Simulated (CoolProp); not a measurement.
A single-stage vapour-compression cycle with the fluid: evaporating at 259.15 K (dew point), condensing at 306.15 K (bubble point), superheat 2 K, subcooling 5 K, compressor efficiency 0.65, no pressure losses. The same conditions are run with several fluids, on thermodynamics alone (safety and materials aside).

Values from CoolProp's reference Helmholtz-energy equation of state of each fluid (n-butane: Bücker 2006; R507A: Lemmon 2003; n-perfluoropentane: Gao 2022; R245ca: Zhou 2016; isopentane: Lemmon 2006; carbonyl sulfide: Lemmon 2006). Blends and air are pseudo-pure fits.

| fluid | cooling COP | pressure ratio | discharge temperature (K) | refrigerating effect (kJ/kg) | volumetric capacity (kJ/m³) |
|---|---|---|---|---|---|
| n-butane | 3.08 | 5.27 | 324.4 | 302 | 488 |
| R507A | 2.74 | 4.03 | 325.7 | 116 | 2320 |
| n-perfluoropentane | 2.68 | 7.79 | 306.2 | 61.3 | 122 |
| R245ca | 3.09 | 8.14 | 326.4 | 171 | 177 |
| isopentane | 3.10 | 6.66 | 320.5 | 284 | 174 |
| carbonyl sulfide | 3.00 | 3.71 | 377.4 | 229 | 2860 |

The compression ends wet for: n-perfluoropentane.
